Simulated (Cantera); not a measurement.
A Cantera script and what it prints.

```python
import numpy as np
import cantera as ct

gas_names = """
    O2
""".split()
cond_names = """
    TiO(a) TiO(b) TiO(L) Ti4O7(s) Ti4O7(L)
""".split()


# ... load() reads the species with a 1 bar reference pressure and builds the phases ...
species = {s.name: s for s in load("nasa_gas.yaml", gas_names) + load("nasa_condensed.yaml", cond_names)}
# Each term lists the table entries of one substance; the one whose range holds T is used.
reactions = {
    '3 O2(g) + 8 TiO = 2 Ti4O7':
        [(-3, ['O2']), (-8, ['TiO(a)', 'TiO(b)', 'TiO(L)']), (2, ['Ti4O7(s)', 'Ti4O7(L)'])],
}


def pick(names, T):
    return next(species[n] for n in names if species[n].thermo.min_temp <= T <= species[n].thermo.max_temp)


results = []
for label, terms in reactions.items():
    print(label)
    print("     T/K   dH/kJ  dS/(J/K)   dG/kJ   log10 K")
    for T in [698, 898, 1098, 1298, 1498, 1698, 1898, 2098, 2298, 2498]:
        used = [(nu, pick(names, T)) for nu, names in terms]
        dH = sum(nu * s.thermo.h(T) for nu, s in used) / 1e6
        dS = sum(nu * s.thermo.s(T) for nu, s in used) / 1e3
        dG = dH - T * dS / 1e3
        logK = -dG * 1e6 / (ct.gas_constant * T * np.log(10))
        results.append((label, T, dH, dS, dG, logK, [s.name for _, s in used]))
        print(f"{T:8g} {dH:8.1f} {dS:8.1f} {dG:8.1f} {logK:8.2f}")
```

It prints:

```
3 O2(g) + 8 TiO = 2 Ti4O7
     T/K   dH/kJ  dS/(J/K)   dG/kJ   log10 K
     698  -2454.6   -469.6  -2126.8   159.15
     898  -2448.7   -462.2  -2033.7   118.29
    1098  -2446.2   -459.6  -1941.6    92.36
    1298  -2481.1   -487.2  -1848.7    74.40
    1498  -2486.7   -491.2  -1750.9    61.05
    1698  -2496.7   -497.4  -1652.1    50.82
    1898  -2511.2   -505.5  -1551.8    42.71
    2098  -2391.5   -438.1  -1472.4    36.66
    2298  -2374.3   -430.3  -1385.6    31.49
    2498  -2357.4   -423.2  -1300.2    27.19
```

Standard-state values (1 bar) from the NASA 1993 polynomials, evaluated with Cantera. TiO: taken at fixed stoichiometry. Condensed species are held in their standard states even where they would react or evaporate.
